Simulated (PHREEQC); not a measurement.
Dissolve 0.15 mol/kgw HF, 0.0047 mol/kgw (CH3)4NF, 0.094 mol/kgw (NH4)2SiF6 and 0.02 mol/kgw H3PO4 at 25 °C. Closed to the air; pH follows from the charge balance.

All values are PHREEQC results (ion-association model, phreeqc.dat), not measurements.

```
quantity                   before     after
------------------------  -------  --------
pH                           1.84      2.20
ionic strength (mol/kgw)    0.305     0.294
HF (mol/kgw)                0.135   0.00517
H3PO4 (mol/kgw)            0.0118   0.00769
F- (mol/kgw)              0.00991  0.000869
H2PO4- (mol/kgw)          0.00823    0.0123
SI of Quartz (SiO2)         -7.41     +0.38
```

### Question
What was changed between the two runs?
(A) HF left out
(B) (CH3)4NF from 0.0047 to 0.00047 mol/kgw
(C) (CH3)4NF left out
(D) H3PO4 from 0.02 to 0.022 mol/kgw
(E) diluted 5-fold with water

### Answer
A, HF left out

Precipitation was switched off in this run. Some of these states are supersaturated (in Quartz (slow to form), for instance). (CH3)4N+ isn't in the database: it is added as a free cation with an ion size of 4 Å. SiF6-2 is the database's only silicon fluoride.
